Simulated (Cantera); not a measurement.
Source: NASA polynomial tables (part measured, part estimated), evaluated in Cantera. Values are per mole of reaction as written; species without (g) are pure solids or liquids, kept so even where they would boil at 1 bar. TiO: taken at fixed stoichiometry.

Question: Between 550 and 2150 K, where is each reaction favourable under standard conditions?
- Ti₄O₇ + N₂(g) ⇌ 2 Ti₂O₃ + N₂O(g)
- N₂(g) + 4 TiO ⇌ 2 NO₂(g) + 4 Ti
- 3 TiO(g) + 2 NO₂(g) ⇌ 3 TiO₂ + N₂O(g)

Answer: 
- Ti₄O₇ + N₂(g) ⇌ 2 Ti₂O₃ + N₂O(g): ΔG° is 452 kJ at 550 K and 453 kJ at 2150 K; it stays positive (K < 1). ΔH° is 452 kJ and ΔS° -1 J/K at 2150 K.
- N₂(g) + 4 TiO ⇌ 2 NO₂(g) + 4 Ti: ΔG° is 2091 kJ at 550 K and 1727 kJ at 2150 K; it stays positive (K < 1). ΔH° is 2054 kJ and ΔS° 152 J/K at 2150 K.
- 3 TiO(g) + 2 NO₂(g) ⇌ 3 TiO₂ + N₂O(g): ΔG° is -2543 kJ at 550 K and -1375 kJ at 2150 K; it stays negative (K > 1). ΔH° is -2670 kJ and ΔS° -603 J/K at 2150 K.
